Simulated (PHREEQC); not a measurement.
Part of a PHREEQC output (ion-association model, phreeqc.dat) (species under 1e-09 mol/kgw left out):

```
Initial solution 1.

-----------------------------Solution composition------------------------------

	Elements           Molality       Moles

	F                 2.197e-02   2.197e-02
	N(-3)             1.700e-04   1.700e-04
	P                 3.400e-05   3.400e-05
	Si                2.200e-03   2.200e-03

----------------------------Description of solution----------------------------

                                       pH  =   2.303      Charge balance
                                       pe  =   4.000
    Specific Conductance (µS/cm,  25°C)  = 1842
                        Density (g/cm³)  =   0.99735
                               Volume (L)  =   1.00316
                        Activity of water  =   1.000
                 Ionic strength (mol/kgw)  =   7.769e-03
                       Mass of water (kg)  =   1.000e+00
                 Total alkalinity (eq/kg)  =  -2.183e-02
                       Temperature (°C)  =  25.00
                  Electrical balance (eq)  =  -4.389e-16
 Percent error, 100*(Cat-|An|)/(Cat+|An|)  =  -0.00
                               Iterations  =  11
                                  Total H  = 1.110262e+02
                                  Total O  = 5.550636e+01

----------------------------Distribution of species----------------------------

                                               Log       Log       Log    mole V
   Species          Molality    Activity  Molality  Activity     Gamma  cm³/mol

   H+              5.400e-03   4.975e-03    -2.268    -2.303    -0.036      0.00
   H2O             5.551e+01   9.997e-01     1.744    -0.000     0.000     18.07
F             2.197e-02
   HF              7.593e-03   7.607e-03    -2.120    -2.119     0.001     12.50
   SiF6-2          2.199e-03   1.531e-03    -2.658    -2.815    -0.157     42.78
   F-              1.120e-03   1.020e-03    -2.951    -2.992    -0.041     -1.26
   HF2-            3.264e-05   2.976e-05    -4.486    -4.526    -0.040     22.11
N(-3)         1.700e-04
   NH4+            1.700e-04   1.544e-04    -3.770    -3.811    -0.042     18.01
P             3.400e-05
   H2PO4-          2.038e-05   1.863e-05    -4.691    -4.730    -0.039     33.27
   H3PO4           1.362e-05   1.365e-05    -4.866    -4.865     0.001     47.41
Si            2.200e-03
   SiF6-2          2.199e-03   1.531e-03    -2.658    -2.815    -0.157     42.78
   H4SiO4          1.466e-06   1.468e-06    -5.834    -5.833     0.001     52.08

------------------------------Saturation indices-------------------------------

  Phase               SI** log IAP   log K(298 K,   1 atm)

  Chalcedony       -2.28     -5.83   -3.55  SiO2
  H2(g)           -12.66    -15.76   -3.10  H2
  H2O(g)           -1.50     -0.00    1.50  H2O
  NH3(g)          -12.55    -10.75    1.80  NH3
  O2(g)           -57.97    -60.87   -2.89  O2
  Quartz           -1.85     -5.83   -3.98  SiO2
  SiO2(a)          -3.12     -5.83   -2.71  SiO2

**For a gas, SI = log10(fugacity). Fugacity = pressure * phi / 1 atm.
  For ideal gases, phi = 1.
```

Question: What share of the F does its main species hold, and what mean charge does dissolved F carry?

Answer: SiF6-2 holds 60 % of the F; over all its species the charge per F is -0.25.

This is a speciation only: nothing precipitates in the calculation. Complexes and solids missing from the database can't appear. SiF6-2 is the database's only silicon fluoride. Rows of some solids may be left out of the saturation table. The pe isn't typed and stays at its default of 4, so the indices of metals, sulfur and redox gases mean little. The printed conductance leaves out ions that have no diffusion coefficient in the database.
